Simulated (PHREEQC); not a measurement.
PHREEQC input (ion-association model, phreeqc.dat):

```
SOLUTION 1
  temp 30
  units mmol/kgw
  pH 7 charge
  S(6) 7.6
  Cl 8.5
  Li 8.5
END
```

Output (species under 1e-10 mol/kgw left out):

```
Initial solution 1.

-----------------------------Solution composition------------------------------

	Elements           Molality       Moles

	Cl                8.500e-03   8.500e-03
	Li                8.500e-03   8.500e-03
	S(6)              7.600e-03   7.600e-03

----------------------------Description of solution----------------------------

                                       pH  =   1.976      Charge balance
                                       pe  =   4.000
    Specific Conductance (µS/cm,  30°C)  = 5986
                        Density (g/cm³)  =   0.99641
                               Volume (L)  =   1.00472
                        Activity of water  =   0.999
                 Ionic strength (mol/kgw)  =   2.474e-02
                       Mass of water (kg)  =   1.000e+00
                 Total alkalinity (eq/kg)  =  -1.520e-02
                       Temperature (°C)  =  30.00
                  Electrical balance (eq)  =   4.631e-11
 Percent error, 100*(Cat-|An|)/(Cat+|An|)  =   0.00
                               Iterations  =   9
                                  Total H  = 1.110276e+02
                                  Total O  = 5.553662e+01

----------------------------Distribution of species----------------------------

                                               Log       Log       Log    mole V
   Species          Molality    Activity  Molality  Activity     Gamma  cm³/mol

   H+              1.201e-02   1.058e-02    -1.921    -1.976    -0.055      0.00
   H2O             5.551e+01   9.994e-01     1.744    -0.000     0.000     18.09
Cl            8.500e-03
   Cl-             8.500e-03   7.273e-03    -2.071    -2.138    -0.068     18.31
Li            8.500e-03
   Li+             8.412e-03   7.297e-03    -2.075    -2.137    -0.062     -1.42
   LiSO4-          8.808e-05   7.596e-05    -4.055    -4.119    -0.064     (0)
S(6)          7.600e-03
   SO4-2           4.321e-03   2.385e-03    -2.364    -2.623    -0.258     15.56
   HSO4-           3.191e-03   2.741e-03    -2.496    -2.562    -0.066     40.70
   LiSO4-          8.808e-05   7.596e-05    -4.055    -4.119    -0.064     (0)

------------------------------Saturation indices-------------------------------

  Phase               SI** log IAP   log K(303 K,   1 atm)

  H2(g)           -12.01    -15.12   -3.11  H2
  H2O(g)           -1.38     -0.00    1.38  H2O
  O2(g)           -57.62    -60.55   -2.93  O2

**For a gas, SI = log10(fugacity). Fugacity = pressure * phi / 1 atm.
  For ideal gases, phi = 1.
```

No solid was allowed to form. Rows of some solids may be left out of the saturation table. The pe isn't typed and stays at its default of 4, so the indices of metals, sulfur and redox gases mean little.
